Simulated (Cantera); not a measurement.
An adiabatic, constant-pressure homogeneous reactor starts with 13.3 % C2H4, 18.1 % O2, 68.2 % N2, 0.465 % H2, equivalence ratio 2.2, at 1400 K and 2.20 bar.

Model: GRI-Mech 3.0 (53 species, 325 reactions), integrated in Cantera. GRI-Mech 3.0 was tuned for natural gas; its chemistry of ethylene as a main component is partial and can be far from experiment.

Task: Predict: time of steepest temperature rise; temperature at 0.500 s; equilibrium temperature; x(O2) at 0.500 s; x(NO) at 0.500 s; x(NO2) at 0.500 s.

Result: 
* **time of steepest temperature rise**: 22.4 µs
* **temperature at 0.500 s**: 2637 K
* **equilibrium temperature**: 2637 K
* **x(O2) at 0.500 s**: 1.02e-5 (gas-phase equilibrium 1.02e-5)
* **x(NO) at 0.500 s**: 0.000170 (gas-phase equilibrium 0.000170)
* **x(NO2) at 0.500 s**: 1.36e-9 (gas-phase equilibrium 1.36e-9)
